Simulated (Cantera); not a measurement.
A perfectly stirred reactor is fed with 2.11 % C2H6, 2.11 % O2, 95.8 % N2, equivalence ratio 3.5, at 1.00 bar; it is held at 1275 K, and followed from long to short residence time.

Cantera simulation using GRI-Mech 3.0 (53 species, 325 reactions); the numbers are that mechanism's predictions, not measurements. The temperature is held fixed by assumption; the heat of reaction is taken as removed at once.

x: mole fraction; the columns are a selection and need not sum to one.

| τ (s) | x C2H6 | x O2 | x CH2CO | x NO | x CH2 | x CO2 | x C2H2 |
|---|---|---|---|---|---|---|---|
| 11 | 3.75e-5 | 0.000211 | 2.37e-5 | 2.67e-10 | 1.10e-9 | 0.00327 | 0.00496 |
| 3.8 | 6.53e-5 | 0.000354 | 3.97e-5 | 4.67e-10 | 2.81e-9 | 0.00281 | 0.00488 |
| 1.3 | 0.000117 | 0.000598 | 6.53e-5 | 8.09e-10 | 7.13e-9 | 0.00236 | 0.00467 |
| 0.45 | [?] | [?] | [?] | [?] | [?] | [?] | 0.00431 |
| 0.15 | 0.000414 | 0.00171 | 0.000169 | 2.08e-9 | 3.74e-8 | 0.00167 | 0.00372 |
| 0.053 | [?] | [?] | [?] | [?] | [?] | [?] | [?] |
| 0.018 | 0.00161 | 0.00487 | 0.000418 | 3.11e-9 | 9.90e-8 | 0.00108 | 0.00209 |
| 0.0063 | 0.00323 | 0.00809 | 0.000604 | 2.50e-9 | 1.13e-7 | 0.000670 | 0.00129 |
| 0.0022 | 0.00653 | 0.0128 | 0.000650 | 1.14e-9 | 9.38e-8 | 0.000260 | 0.000592 |

Some entries are withheld; supply them.


- 0.45, x C2H6: 0.000214
- 0.45, x O2: 0.00100
- 0.45, x CH2CO: 0.000105
- 0.45, x NO: 1.34e-9
- 0.45, x CH2: 1.70e-8
- 0.45, x CO2: 0.00198
- 0.053, x C2H6: 0.000798
- 0.053, x O2: 0.00285
- 0.053, x CH2CO: 0.000264
- 0.053, x NO: 2.80e-9
- 0.053, x CH2: 6.73e-8
- 0.053, x CO2: 0.00141
- 0.053, x C2H2: 0.00296
